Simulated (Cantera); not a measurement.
An adiabatic, constant-volume homogeneous reactor starts with 3.06 % CH₃OH, 11.2 % O₂, 85.7 % N₂, equivalence ratio 0.41, at 1800 K and 1350 Torr.

Computed with Cantera and GRI-Mech 3.0 (53 species, 325 reactions). GRI-Mech 3.0 was tuned for natural gas; its chemistry of methanol as a main component is partial and can be far from experiment.

x: mole fraction; the columns are a selection and need not sum to one.

```tsv
t (s)	T (K)	P (bar)	x CH₃OH	x O₂	x H	x H₂O₂	x CH₂O
3.00e-6	1800	1.80	0.0296	0.111	(withheld)	7.27e-6	0.000727
1.50e-5	1849	1.87	0.0167	0.104	(withheld)	0.000119	0.00859
7.54e-5	2263	2.33	<1e-12	0.0637	(withheld)	1.55e-7	1.22e-11
0.000378	2426	2.47	<1e-12	0.0639	(withheld)	1.32e-7	1.25e-12
0.00189	2428	2.47	<1e-12	0.0634	0.000286	1.35e-7	1.06e-12
0.00950	2420	2.46	<1e-12	0.0617	0.000271	1.31e-7	1.00e-12
0.0476	2407	2.45	<1e-12	0.0591	0.000251	1.25e-7	<1e-12
0.239	2406	2.45	<1e-12	0.0589	0.000250	1.24e-7	<1e-12
1.20	2406	2.45	<1e-12	0.0589	0.000250	1.24e-7	<1e-12
6.00	2406	2.45	<1e-12	0.0589	0.000250	1.24e-7	<1e-12
```

Some entries are withheld; supply them.


- 3.00e-6, x H: 1.24e-5
- 1.50e-5, x H: 7.75e-5
- 7.54e-5, x H: 0.00307
- 0.000378, x H: 0.000330
